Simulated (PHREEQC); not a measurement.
Synthetic water in mg/L, 25 °C, pH 1.97, pe 8.6:

```json
[
 {"constituent": "Na", "mg/L": "40.3"},
 {"constituent": "K", "mg/L": "0.0811"},
 {"constituent": "Ca", "mg/L": "27.2"},
 {"constituent": "Mg", "mg/L": "34.6"},
 {"constituent": "Cl", "mg/L": "42.2"},
 {"constituent": "S(6) as SO4", "mg/L": "1270"},
 {"constituent": "N(5) as NO3", "mg/L": "3.38"},
 {"constituent": "Zn", "mg/L": "8.81"},
 {"constituent": "Fe(3)", "mg/L": "0.114"},
 {"constituent": "Al", "mg/L": "0.0733"},
 {"constituent": "Pb", "mg/L": "0.16"}
]
```

Valence states are taken as typed.

Model: ion-association model, phreeqc.dat, run in PHREEQC.

**Question.** Give the saturation index SI = log(IAP/K) of Gypsum (CaSO4:2H2O), Goethite (FeOOH), Anglesite (PbSO4), Hematite (Fe2O3), before anything precipitates. Which could form?

**Answer.** Gypsum -1.40; Goethite -0.58; Anglesite -1.35; Hematite +0.85. Supersaturated: Hematite. (pH 1.97.)
